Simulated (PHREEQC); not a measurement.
NaOH is added in steps, without added water, to 1 kg of water holding 0.046 mol/kgw CdBr2, 0.00062 mol/kgw K2SiO3 and 3.3e-05 mol/kgw NaHF2, at 25 °C. O2 is buffered at 0.21 atm. The system is closed to CO2. The run lets Cd(OH)2, Quartz, CdF2 precipitate or redissolve, and no other solid.

Base run: PHREEQC, ion-association model, wateq4f.dat. Each further column changes one thing. The table gives pH.

| NaOH added (mol) | base | NaHF2 left out | CdBr2 from 0.046 to 0.46 mol/kgw | no solid may form |
|---|---|---|---|---|
| 0 | 8.02 | 8.02 | 7.95 | … |
| 0.01719 | 8.09 | 8.09 | 7.96 | 10.35 |
| 0.03094 | 8.16 | 8.16 | 7.97 | … |
| 0.04813 | 8.26 | 8.26 | 7.98 | … |
| 0.06187 | 8.36 | 8.36 | 7.99 | … |
| 0.07906 | 8.58 | 8.58 | 8.01 | 11.23 |
| 0.09281 | 11.04 | 11.05 | 8.02 | … |
| 0.11 | 12.15 | 12.15 | 8.03 | … |

Task: Fill in the missing entries.

Result: 
- 0, no solid may form: 9.29
- 0.03094, no solid may form: 10.58
- 0.04813, no solid may form: 10.80
- 0.06187, no solid may form: 10.98
- 0.09281, no solid may form: 11.56
- 0.11, no solid may form: 12.01

SiF6-2 is the database's only silicon fluoride.  In at least one series the solution becomes supersaturated in solids that the run did not let form, among them Cd(OH)2, Quartz. Solids allowed in the column 'NaHF2 left out': Cd(OH)2, Quartz.
